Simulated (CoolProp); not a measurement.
CF3OCH3 (HFE-143m) along the isobar 3.14 MPa: Z from the reference equation and from simpler models built on Tc = 104.8 °C, pc = 3.645 MPa, ω = 0.289; each cubic takes its own stable root.

Model: reference Helmholtz-energy equation of state, Akasaka 2012, in CoolProp.

| T (°C) | phase | reference | van der Waals | Peng-Robinson |
|---|---|---|---|---|
| 49.35 | liquid | 0.1146 | 0.2013 | [?] |
| 59.15 | liquid | 0.1157 | 0.2032 | 0.1254 |
| 68.85 | liquid | 0.1178 | [?] | 0.1295 |
| 78.65 | liquid | 0.1214 | [?] | 0.1363 |
| 88.35 | liquid | 0.1280 | 0.2311 | 0.1487 |
| 107.85 | gas | 0.5839 | 0.6432 | 0.5875 |
| 117.65 | gas | 0.6449 | [?] | 0.6450 |
| 127.35 | gas | 0.6892 | 0.7120 | 0.6875 |
| 137.15 | gas | 0.7248 | 0.7372 | 0.7219 |
| 146.85 | gas | 0.7539 | 0.7585 | 0.7503 |

### Question
What belongs in the gaps?

### Answer

- 49.35, Peng-Robinson: 0.1228
- 68.85, van der Waals: 0.2072
- 78.65, van der Waals: 0.2147
- 117.65, van der Waals: 0.6818
